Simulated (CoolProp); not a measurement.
The fluid at 295.75 K and 0.417 MPa is throttled through a valve to 0.0497 MPa with no heat exchange. The same conditions are run with several fluids, on thermodynamics alone (safety and materials aside).

The numbers come from the reference Helmholtz-energy equation of state of each fluid (CH3F (R41): Lemmon 2006; carbonyl sulfide: Lemmon 2006; R22: Kamei 1995; CHF3 (R23): Penoncello 2003; C3F8 (R218): Lemmon 2006) in CoolProp.

```json
[
 {"fluid": "CH3F (R41)", "temperature change (K)": "-7.0", "final density (kg/m³)": "?"},
 {"fluid": "carbonyl sulfide", "temperature change (K)": "?", "final density (kg/m³)": "?"},
 {"fluid": "R22", "temperature change (K)": "-8.7", "final density (kg/m³)": "?"},
 {"fluid": "CHF3 (R23)", "temperature change (K)": "-4.9", "final density (kg/m³)": "1.45"},
 {"fluid": "C3F8 (R218)", "temperature change (K)": "?", "final density (kg/m³)": "3.91"}
]
```

Complete the blanks.


- CH3F (R41), final density (kg/m³): 0.708
- carbonyl sulfide, temperature change (K): -7.9
- carbonyl sulfide, final density (kg/m³): 1.26
- R22, final density (kg/m³): 1.82
- C3F8 (R218), temperature change (K): -5.3
